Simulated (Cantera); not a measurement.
Mixture: 7.86 % CH₃OH, 21.4 % O₂, 70.7 % N₂, equivalence ratio 0.55, at 0.987 atm, adiabatic and at constant pressure. Ignition delay is the time to a rise of 400 K.

Cantera simulation using GRI-Mech 3.0 (53 species, 325 reactions); the numbers are that mechanism's predictions, not measurements. GRI-Mech 3.0 was tuned for natural gas; its chemistry of methanol as a main component is partial and can be far from experiment.

At T0 = 1425 K, what is the delay, and which 5 reactions control it most (d ln τ / d ln k, from doubling and halving each rate constant)?

The delay is 0.549 ms.
```tsv
reaction	d ln τ / d ln k	faster rate
2 OH (+M) <=> H2O2 (+M)	-0.26	shortens it
CH2O + HO2 <=> H2O2 + HCO	-0.23	shortens it
CH3 + OH (+M) <=> CH3OH (+M)	-0.19	shortens it
H + O2 <=> O + OH	-0.18	shortens it
CH2(S) + H2O (+M) <=> CH3OH (+M)	-0.14	shortens it
```
